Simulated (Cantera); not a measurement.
Charge: 1 mol CHF3, 0.14 mol F2, 0.054 mol HCl, equilibrated at 2475 K and 4.70e-5 bar.

These are equilibrium values from Cantera (NASA tables, ideal gas, pure condensed phases), not measurements of a reactor. Candidate condensed phases: C, C6H6, C7H8, C8H18; 118 gas species. Equilibrium is a limit: real reactors are often held back by kinetics, nucleation or transport.

Base state: F 0.641, HF 0.301, CF 0.0194, Cl 0.0159, H 0.00988, C3 0.00714, CF2 0.00262, C 0.00250 (mole fractions); condensed: C(graphite).

Question: What changes in the equilibrium state with this change: CHF3 replaced by CCl4?

Answer: 
```
species            before     after
----------------  -------  --------
Cl                 0.0159     0.922
F                   0.641    0.0535
HF                  0.301   0.00852
CF                 0.0194   0.00162
CF2               0.00262   1.83e-5
HCl               2.06e-5  0.000406
C(graphite), mol    0.839     0.881
```

Question: What changes in the equilibrium state with this change: temperature from 2475 K to 3200 K?

Answer: 
```tsv
species	before	after
F	0.641	0.608
H	0.00988	0.191
C	0.00250	0.175
HF	0.301	0.00794
CF	0.0194	0.00283
Cl	0.0159	0.0102
CF2	0.00262	1.14e-6
C5	1.90e-5	2.40e-8
C(graphite), mol	0.839	0
```

Question: What changes in the equilibrium state with this change: temperature from 2475 K to 750 K?

Answer: 
```csv
species,before,after
HF,0.301,0.616
CF4,4.71e-9,0.351
HCl,2.06e-5,0.0331
F,0.641,<1e-9
CF,0.0194,<1e-9
Cl,0.0159,2.77e-6
H,0.00988,<1e-9
C3,0.00714,<1e-9
CF2,0.00262,<1e-9
"C(graphite), mol",0.839,0.430
```
Condensed phases not in the tables: fluorocarbon polymer. Gases not in the tables: C2F6 and larger saturated fluorocarbons.
